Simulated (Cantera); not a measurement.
Feed: 1 mol CHF3, 0.027 mol HCl, 0.071 mol H2, 0.075 mol F2, at 2725 K and 1.30 Pa.

Cantera equilibrium calculation (NASA polynomials, part measured and part estimated; ideal gas, pure solids and liquids). Candidate condensed phases: C, C6H6, C7H8, C8H18; 118 gas species. The numbers say what is thermodynamically allowed, not how fast it happens.

Base state: F 0.597, H 0.167, HF 0.0933, C 0.0749, C3 0.0380, CF 0.0126, C2 0.0107, Cl 0.00602 (mole fractions); condensed: gas only.

Question: What changes in the equilibrium state with this change: temperature from 2725 K to 973.15 K?

Answer: 
```tsv
species	before	after
HF	0.0933	0.685
CF4	<1e-9	0.299
HCl	4.85e-6	0.0132
F	0.597	7.38e-9
H	0.167	<1e-9
C	0.0749	<1e-9
C3	0.0380	<1e-9
CF	0.0126	<1e-9
C2	0.0107	<1e-9
Cl2	<1e-9	0.000565
CClF3	<1e-9	0.000105
H2	9.35e-5	<1e-9
C2H	5.64e-5	<1e-9
C5	3.27e-5	<1e-9
C(graphite), mol	0	0.499
```
Gases not in the tables: C2F6 and larger saturated fluorocarbons.
